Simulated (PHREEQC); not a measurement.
Consider water at 25 °C with 0.0062 mol/kgw KH2PO4, 0.0019 mol/kgw Na2CO3 and 0.067 mol/kgw NaCl. Closed to the air; pH follows from the charge balance.

Computed with PHREEQC (ion-association model, phreeqc.dat).

| quantity | before | after |
|---|---|---|
| pH | 6.68 | 5.59 |
| ionic strength (mol/kgw) | 0.0791 | 0.136 |
| HCO3- (mol/kgw) | 0.00136 | 0.000353 |
| CO2 (mol/kgw) | 0.000500 | 0.00154 |
| NaHCO3 (mol/kgw) | 3.41e-5 | 8.05e-6 |
| CO3-2 (mol/kgw) | 6.00e-7 | 1.41e-8 |

**Question.** Name the change that produced these shifts.
A. KH2PO4 from 0.0062 to 0.062 mol/kgw
B. KH2PO4 left out
C. temperature from 25 to 65 °C
D. NaCl replaced by Na2SO4 at the same molality

**Answer.** A, KH2PO4 from 0.0062 to 0.062 mol/kgw

No solid was allowed to form.
